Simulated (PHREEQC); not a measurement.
**Geothermal or formation water: an equilibrium model**

Model water analysis in mmol/kgw, 90 °C, pH 6.82:

| constituent | mmol/kgw |
|---|---|
| Na | 79.1 |
| K | 0.514 |
| Ca | 1.97 |
| Mg | 5.14 |
| Cl | 97.1 |
| S(6) | 0.505 |
| Alkalinity (meq/kgw) | 0.683 |
| Ba | 0.02 |

Valence states are taken as typed.

Computed with PHREEQC (Pitzer model, pitzer.dat).

This is a speciation only: nothing precipitates in the calculation.

What specific conductance does the model give?

specific conductance 27800 µS/cm.

In which forms is C present?

HCO3- 79 %, CO2 21 % of the C.

The solution is supersaturated, for example in Barite, so a real one may precipitate; this is no full list. Constants without temperature data keep their 25 °C values here.
